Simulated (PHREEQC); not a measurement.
Copper plating or etch bath: speciation

Make-up at 20 °C: 3.8 mmol/kgw CuSO4, 75 mmol/kgw HNO3, 0.15 mmol/kgw FeCl3 and 60 mmol/kgw SrBr2. Closed to the air; pH follows from the charge balance.

Equilibrium calculation in PHREEQC: ion-association model, phreeqc.dat.

Task: Give the saturation index SI = log(IAP/K) of Hematite (Fe2O3), Goethite (FeOOH), Celestite (SrSO4), before anything precipitates. Which could form?

Result: Hematite +1.12; Goethite -0.44; Celestite +1.32. Supersaturated: Hematite, Celestite. (pH 1.24.)
